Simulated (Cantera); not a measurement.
A Cantera script and what it prints.

```python
import numpy as np
import cantera as ct

gas_names = """
    C CCL CCL2 CCL3 CCL4 CH CHCL CHCL3 CH2 CH2CL2 CH3 CH3CL CH4 C2 C2CL2 C2CL4 C2CL6 C2H C2HCL
    C2H2,acetylene C2H2,vinylidene C2H3,vinyl C2H4 C2H5 C2H6 C3 C3H3,propargyl C3H4,allene C3H4,propyne
    C3H4,cyclo- C3H5,allyl C3H6,propylene C3H6,cyclo- C3H7,n-propyl C3H7,i-propyl C3H8 C4 C4H2
    C4H4,1,3-cyclo- C4H6,butadiene C4H6,2-butyne C4H6,cyclo- C4H8,1-butene C4H8,cis2-buten
    C4H8,tr2-butene C4H8,isobutene C4H8,cyclo- C4H9,n-butyl C4H9,i-butyl C4H9,s-butyl C4H9,t-butyl
    C4H10,isobutane C4H10,n-butane C5 C5H6,1,3cyclo- C5H8,cyclo- C5H10,1-pentene C5H10,cyclo-
    C5H11,pentyl C5H11,t-pentyl C5H12,n-pentane C5H12,i-pentane CH3C(CH3)2CH3 C6H2 C6H5,phenyl C6H6
    C6H10,cyclo- C6H12,1-hexene C6H12,cyclo- C6H13,n-hexyl C7H7,benzyl C7H8 C7H14,1-heptene
    C7H15,n-heptyl C7H16,n-heptane C8H8,styrene C8H10,ethylbenz C8H16,1-octene C8H17,n-octyl
    C8H18,isooctane C8H18,n-octane C9H19,n-nonyl C10H8,naphthale C10H21,n-decyl C12H9,o-bipheny
    C12H10,bipheny CL CL2 H HCL H2 Si SiC SiC2 SiC4H12 SiCL SiCL2 SiCL3 SiCL4 SiH SiHCL3 SiH2 SiH2CL2
    SiH3 SiH3CL SiH4 Si2 Si2C Si3
""".split()
cond_names = """
    C(gr) C6H6(L) C7H8(L) C8H18(L),n-octa Si(cr) Si(L) SiC(b)
""".split()


def load(file, names, dense=False):
    # The tables refer to 1 bar. Condensed volumes are neglected.
    table = {s.name: s for s in ct.Species.list_from_file(file)}
    out = []
    for n in names:
        d = dict(table[n].input_data)
        d["thermo"] = dict(d["thermo"], **{"reference-pressure": 1e5})
        if dense:
            d["equation-of-state"] = {"model": "constant-volume", "density": "1e6 g/cm^3"}
        out.append(ct.Species.from_dict(d))
    return out


gas = ct.Solution(thermo="ideal-gas", species=load("nasa_gas.yaml", gas_names))
cond = {s.name: ct.Solution(thermo="fixed-stoichiometry", species=[s], name=s.name)
        for s in load("nasa_condensed.yaml", cond_names, dense=True)}
atoms = {
    '(CH3)2SiCl2': {'C': 2, 'H': 6, 'Si': 1, 'CL': 2},
    'C2H2': {'C': 2, 'H': 2},
    'H2': {'H': 2},
}
top_T = {'C(gr)': 4500, 'SiC(b)': 3050}  # K; cautious upper limits of use, not melting points


def equilibrate(T, P, feed):
    n = {}
    for name, mol in feed.items():
        for a, k in atoms[name].items():
            n[a] = n.get(a, 0.0) + k * mol
    gas.TPX = T, P, n
    mass = sum(n.values()) * gas.mean_molecular_weight
    gas.equilibrate("TP")
    valid = [c for c in cond.values() if c.min_temp <= T <= top_T.get(c.name, c.max_temp)]
    mix = ct.Mixture([(gas, mass / gas.mean_molecular_weight)] + [(c, 0.0) for c in valid])
    mix.T, mix.P = T, P
    mix.equilibrate("TP", solver="vcs", rtol=1e-11, max_steps=5000)
    return mix


results = []
feed = {'(CH3)2SiCl2': 1, 'C2H2': 0.15, 'H2': 280}  # mol
T = 2475  # K
P = 10000  # Pa
mix = equilibrate(T, P, feed)
results.append((T, P, feed, dict(zip(mix.species_names, mix.species_moles))))
print(gas.report(threshold=0.001))
for i in range(1, mix.n_phases):
    print(f"{mix.phase(i).name:16s} {mix.phase_moles(i):12.5e} mol")
```

It prints:

```
       temperature   2475 K
          pressure   10000 Pa
           density   0.0011482 kg/m^3
  mean mol. weight   2.3627 kg/kmol
   phase of matter   gas

                          1 kg             1 kmol
                     ---------------   ---------------
          enthalpy        3.5914e+07        8.4855e+07  J
   internal energy        2.7204e+07        6.4276e+07  J
           entropy             91566        2.1635e+05  J/K
    Gibbs function       -1.9071e+08        -4.506e+08  J
 heat capacity c_p             14730             34803  J/K
 heat capacity c_v             11211             26489  J/K

                      mass frac. Y      mole frac. X     chem. pot. / RT
                     ---------------   ---------------   ---------------
    C2H2,acetylene          0.039223         0.0035592           -29.968
                 H          0.029086          0.068176           -11.284
               HCL          0.098801          0.006403           -38.876
                H2           0.78342           0.91816           -22.568
                Si           0.03177         0.0026728           -9.7399
     [ +104 minor]            0.0177         0.0010291

C(gr)             0.00000e+00 mol
Si(L)             0.00000e+00 mol
SiC(b)            0.00000e+00 mol
```

Cantera equilibrium calculation (NASA polynomials, part measured and part estimated; ideal gas, pure solids and liquids). The feed counts by its element totals alone. The tables' values for SiCl are old estimates; treat these amounts as uncertain. Gases not in the tables: Si2H6 and higher silanes.
